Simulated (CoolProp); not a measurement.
A single-stage vapour-compression cycle with the fluid: evaporating at 195.15 K (dew point), condensing at 260.15 K (bubble point), superheat 5 K, subcooling 8 K, compressor efficiency 0.8, no pressure losses. The same conditions are run with several fluids, on thermodynamics alone (safety and materials aside).

Values from CoolProp's reference Helmholtz-energy equation of state of each fluid (R13: Platzer 1990; CHF3 (R23): Penoncello 2003; R125: Lemmon 2005; carbonyl sulfide: Lemmon 2006; R115: Lemmon 2016; R22: Kamei 1995). The equations of Platzer and Polt are older, rougher fits.

Q: Rank R13, CHF3 (R23), R125, carbonyl sulfide, R115, R22 by cooling COP, highest first.

A: R22 (1.90), R125 (1.87), carbonyl sulfide (1.86), R115 (1.85), R13 (1.76), CHF3 (R23) (1.75)

```csv
fluid,pressure ratio,discharge temperature (K),refrigerating effect (kJ/kg),volumetric capacity (kJ/m³)
R13,11.5,307.1,95.1,755
CHF3 (R23),13.6,346.1,163,912
R125,24.4,297.0,119,154
carbonyl sulfide,19.1,407.7,262,216
R115,24.1,281.1,89.3,99.1
R22,26.6,367.6,196,123
```
